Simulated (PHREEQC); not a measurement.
0.74 mol of Quartz (SiO2) reacts with 1 kg of water at 25 °C by the database's rate law, with 18 m² per mol, salt factor 1. Oxygen alone is held at its pressure in air (log pO2 = -0.68). The system is closed to CO2. No other solid was allowed to form.

Base run: PHREEQC, ion-association model, phreeqc.dat. Each further column changes one thing. The table gives dissolved Si (mol/kgw).

```csv
time (s),base,surface area ten times larger,temperature from 25 to 40 °C
10000,2.71e-9,2.71e-8,1.54e-8
25100,6.79e-9,6.79e-8,3.87e-8
63100,1.71e-8,1.71e-7,9.72e-8
158000,4.28e-8,4.27e-7,2.43e-7
631000,1.71e-7,1.69e-6,9.69e-7
1580000,4.27e-7,4.19e-6,2.42e-6
3980000,1.07e-6,1.02e-5,6.02e-6
1.00e7,2.67e-6,2.38e-5,1.47e-5
```

 Constants without temperature data keep their 25 °C values here.
